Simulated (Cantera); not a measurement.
# Equilibrium for carbon deposition, reforming and gasification: C2H2 + O2 + N2

Input: 1 mol C2H2, 0.043 mol O2, 3.5 mol N2, at 31.0 Pa.

These are equilibrium values from Cantera (NASA tables, ideal gas, pure condensed phases), not measurements of a reactor. Candidate condensed phases: C, C6H6, C7H8, C8H18, H2O; 136 gas species. Rates play no part.

From 998 K to 2598 K the condensed part is C(graphite). From 2798 K to 2998 K nothing is condensed. The main C-bearing gas is CO at 998 K and C3 at 2998 K.

```tsv
T (K)	x N2	x H	x H2	x C3	x C	x CN	x CO	x C2	x HCN	n C(graphite)
998	0.763	5.71e-8	0.218	<1e-12	<1e-12	<1e-12	0.0188	<1e-12	2.05e-6	1.91
1198	0.763	5.04e-6	0.218	<1e-12	<1e-12	<1e-12	0.0188	<1e-12	2.97e-5	1.91
1398	0.763	0.000125	0.218	<1e-12	<1e-12	3.50e-10	0.0188	<1e-12	0.000199	1.91
1598	0.762	0.00141	0.217	<1e-12	1.90e-12	3.86e-8	0.0187	<1e-12	0.000822	1.91
1798	0.758	0.00919	0.211	3.48e-10	7.73e-10	1.48e-6	0.0187	2.86e-11	0.00243	1.90
1998	0.745	0.0398	0.191	8.51e-8	9.41e-8	2.70e-5	0.0184	7.20e-9	0.00552	1.89
2198	0.713	0.119	0.140	7.48e-6	4.75e-6	0.000284	0.0176	6.53e-7	0.00947	1.86
2398	0.665	0.234	0.0683	0.000306	0.000124	0.00197	0.0165	2.76e-5	0.0116	1.83
2598	0.623	0.309	0.0204	0.00694	0.00196	0.0101	0.0156	0.000652	0.0101	1.65
2798	0.536	0.301	0.00427	0.0738	0.0188	0.0353	0.0137	0.00796	0.00596	0
2998	0.509	0.301	0.00114	0.0507	0.0597	0.0486	0.0131	0.0138	0.00178	0
```
x: gas mole fraction; n: condensed amount in mol.
